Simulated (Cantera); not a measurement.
An adiabatic, constant-volume homogeneous reactor starts with 13.4 % C2H4, 18.2 % O2, 68.5 % N2, at 1400 K and 2.20 bar.

Cantera simulation using GRI-Mech 3.0 (53 species, 325 reactions); the numbers are that mechanism's predictions, not measurements. GRI-Mech 3.0 was tuned for natural gas; its chemistry of ethylene as a main component is partial and can be far from experiment.

One state of this run: T (K) = 2975; P (bar) = 5.77; x C2H4 = 3.47e-12; x O2 = 3.73e-5; x CH2 = 4.21e-9; x NO = 0.00110; x NO2 = 2.34e-8. x: mole fraction; the columns are a selection and need not sum to one.

Task: Which value of t (s) does it belong to?
(A) 0.000190
(B) 5.12e-5
(C) 0.00263
(D) 1.00e-6

Result: B, 5.12e-5
